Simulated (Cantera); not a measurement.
What does this Cantera script print?

```python
import numpy as np
import cantera as ct

gas_names = [...]  # 109 gases of nasa_gas.yaml made of C, Cl, H, Si
cond_names = """
    C(gr) C6H6(L) C7H8(L) C8H18(L),n-octa Si(cr) Si(L) SiC(b)
""".split()


# ... load() reads the species with a 1 bar reference pressure and builds the phases ...
atoms = {
    'SiHCl3': {'Si': 1, 'H': 1, 'CL': 3},
    'CH4': {'C': 1, 'H': 4},
    'H2': {'H': 2},
}
top_T = {'C(gr)': 4500, 'SiC(b)': 3050}  # K; cautious upper limits of use, not melting points


# ... equilibrate(T, P, feed) seeds the gas with the atoms and calls Mixture.equilibrate('TP', solver="gibbs", rtol=1e-10, max_steps=50000) ...
results = []
feed = {'SiHCl3': 1, 'CH4': 0.099, 'H2': 24}  # mol
for P in [100, 320, 1000, 3200, 10000, 32000, 100000]:
    for T in [973, 1123, 1273, 1423, 1573, 1723, 1873, 2023, 2173, 2323, 2473, 2623]:
        mix = equilibrate(T, P, feed)
        results.append((T, P, feed, dict(zip(mix.species_names, mix.species_moles))))

for T, P, feed, n in results:
    print(f"{T:7g} {P:10.4g}  " + (" + ".join(c for c in cond_names if n.get(c, 0) > 1e-12) or "gas only"))
```

Result:

```
    973        100  Si(cr) + SiC(b)
   1123        100  Si(cr) + SiC(b)
   1273        100  Si(cr) + SiC(b)
   1423        100  Si(cr) + SiC(b)
   1573        100  Si(cr) + SiC(b)
   1723        100  Si(L) + SiC(b)
   1873        100  Si(L) + SiC(b)
   2023        100  SiC(b)
   2173        100  gas only
   2323        100  gas only
   2473        100  gas only
   2623        100  gas only
    973        320  Si(cr) + SiC(b)
   1123        320  Si(cr) + SiC(b)
   1273        320  Si(cr) + SiC(b)
   1423        320  Si(cr) + SiC(b)
   1573        320  Si(cr) + SiC(b)
   1723        320  Si(L) + SiC(b)
   1873        320  Si(L) + SiC(b)
   2023        320  SiC(b)
   2173        320  SiC(b)
   2323        320  gas only
   2473        320  gas only
   2623        320  gas only
    973       1000  Si(cr) + SiC(b)
   1123       1000  Si(cr) + SiC(b)
   1273       1000  Si(cr) + SiC(b)
   1423       1000  Si(cr) + SiC(b)
   1573       1000  Si(cr) + SiC(b)
   1723       1000  Si(L) + SiC(b)
   1873       1000  Si(L) + SiC(b)
   2023       1000  Si(L) + SiC(b)
   2173       1000  SiC(b)
   2323       1000  gas only
   2473       1000  gas only
   2623       1000  gas only
    973       3200  Si(cr) + SiC(b)
   1123       3200  Si(cr) + SiC(b)
   1273       3200  Si(cr) + SiC(b)
   1423       3200  Si(cr) + SiC(b)
   1573       3200  Si(cr) + SiC(b)
   1723       3200  Si(L) + SiC(b)
   1873       3200  Si(L) + SiC(b)
   2023       3200  Si(L) + SiC(b)
   2173       3200  Si(L) + SiC(b)
   2323       3200  SiC(b)
   2473       3200  gas only
   2623       3200  gas only
    973      1e+04  Si(cr) + SiC(b)
   1123      1e+04  Si(cr) + SiC(b)
   1273      1e+04  Si(cr) + SiC(b)
   1423      1e+04  Si(cr) + SiC(b)
   1573      1e+04  Si(cr) + SiC(b)
   1723      1e+04  Si(L) + SiC(b)
   1873      1e+04  Si(L) + SiC(b)
   2023      1e+04  Si(L) + SiC(b)
   2173      1e+04  Si(L) + SiC(b)
   2323      1e+04  Si(L) + SiC(b)
   2473      1e+04  gas only
   2623      1e+04  gas only
    973    3.2e+04  Si(cr) + SiC(b)
   1123    3.2e+04  Si(cr) + SiC(b)
   1273    3.2e+04  Si(cr) + SiC(b)
   1423    3.2e+04  Si(cr) + SiC(b)
   1573    3.2e+04  Si(cr) + SiC(b)
   1723    3.2e+04  Si(L) + SiC(b)
   1873    3.2e+04  Si(L) + SiC(b)
   2023    3.2e+04  Si(L) + SiC(b)
   2173    3.2e+04  Si(L) + SiC(b)
   2323    3.2e+04  Si(L) + SiC(b)
   2473    3.2e+04  Si(L) + SiC(b)
   2623    3.2e+04  gas only
    973      1e+05  Si(cr) + SiC(b)
   1123      1e+05  Si(cr) + SiC(b)
   1273      1e+05  Si(cr) + SiC(b)
   1423      1e+05  Si(cr) + SiC(b)
   1573      1e+05  Si(cr) + SiC(b)
   1723      1e+05  Si(L) + SiC(b)
   1873      1e+05  Si(L) + SiC(b)
   2023      1e+05  Si(L) + SiC(b)
   2173      1e+05  Si(L) + SiC(b)
   2323      1e+05  Si(L) + SiC(b)
   2473      1e+05  Si(L) + SiC(b)
   2623      1e+05  Si(L)
```

Cantera equilibrium calculation (NASA polynomials, part measured and part estimated; ideal gas, pure solids and liquids). Mutual solubility and eutectic melting of coexisting phases are not modelled. The tables' values for SiCl3 are old estimates.
